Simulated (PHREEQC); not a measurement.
H3PO4 is added in steps, without added water, to 1 kg of water holding 0.0031 mol/kgw NaHS, 0.2 mol/kgw NaCl and 0.00012 mol/kgw NaAsO2, at 80 °C. No oxygen is let in. CO2 from the air is kept out. Only these solids could form: Arsenolite, As2S3(am), Halite.

Base run: PHREEQC, ion-association model, wateq4f.dat. Each further column changes one thing. The table gives pH.

```json
[
 {"H3PO4 added (mol)": "0", "base": "8.82", "NaCl left out": "8.96", "NaHS left out": "8.23", "0.0085 mol/kgw CO2 added": "5.78", "no solid may form": "8.82"},
 {"H3PO4 added (mol)": "0.02813", "base": "2.14", "NaCl left out": "2.16", "NaHS left out": "2.07", "0.0085 mol/kgw CO2 added": "2.14", "no solid may form": "2.14"},
 {"H3PO4 added (mol)": "0.04688", "base": "1.98", "NaCl left out": "2.00", "NaHS left out": "1.93", "0.0085 mol/kgw CO2 added": "1.98", "no solid may form": "1.98"},
 {"H3PO4 added (mol)": "0.075", "base": "1.85", "NaCl left out": "1.86", "NaHS left out": "1.81", "0.0085 mol/kgw CO2 added": "1.85", "no solid may form": "1.85"},
 {"H3PO4 added (mol)": "0.1031", "base": "1.76", "NaCl left out": "1.78", "NaHS left out": "1.73", "0.0085 mol/kgw CO2 added": "1.76", "no solid may form": "1.76"},
 {"H3PO4 added (mol)": "0.1219", "base": "1.72", "NaCl left out": "1.73", "NaHS left out": "1.69", "0.0085 mol/kgw CO2 added": "1.72", "no solid may form": "1.72"},
 {"H3PO4 added (mol)": "0.15", "base": "1.66", "NaCl left out": "1.68", "NaHS left out": "1.64", "0.0085 mol/kgw CO2 added": "1.66", "no solid may form": "1.66"},
 {"H3PO4 added (mol)": "0.1781", "base": "1.62", "NaCl left out": "1.64", "NaHS left out": "1.60", "0.0085 mol/kgw CO2 added": "1.62", "no solid may form": "1.62"},
 {"H3PO4 added (mol)": "0.1969", "base": "1.59", "NaCl left out": "1.61", "NaHS left out": "1.57", "0.0085 mol/kgw CO2 added": "1.59", "no solid may form": "1.59"},
 {"H3PO4 added (mol)": "0.225", "base": "1.56", "NaCl left out": "1.58", "NaHS left out": "1.54", "0.0085 mol/kgw CO2 added": "1.56", "no solid may form": "1.56"},
 {"H3PO4 added (mol)": "0.2531", "base": "1.53", "NaCl left out": "1.55", "NaHS left out": "1.51", "0.0085 mol/kgw CO2 added": "1.53", "no solid may form": "1.53"},
 {"H3PO4 added (mol)": "0.2719", "base": "1.51", "NaCl left out": "1.53", "NaHS left out": "1.49", "0.0085 mol/kgw CO2 added": "1.51", "no solid may form": "1.51"},
 {"H3PO4 added (mol)": "0.3", "base": "1.49", "NaCl left out": "1.51", "NaHS left out": "1.47", "0.0085 mol/kgw CO2 added": "1.49", "no solid may form": "1.49"}
]
```

The polysulfide entries of wateq4f.dat were taken out for this run. H3PO4, which wateq4f.dat lacks, is added to it with the constant of phreeqc.dat. Away from 25 °C the constants follow the database's enthalpies or fits; those with neither stay at their 25 °C values. Solids allowed in the column 'NaCl left out': Arsenolite, As2S3(am). Solids allowed in the column 'NaHS left out': Arsenolite, Halite. Solids allowed in the column '0.0085 mol/kgw CO2 added': Arsenolite, As2S3(am), Halite, Nahcolite, Natron.
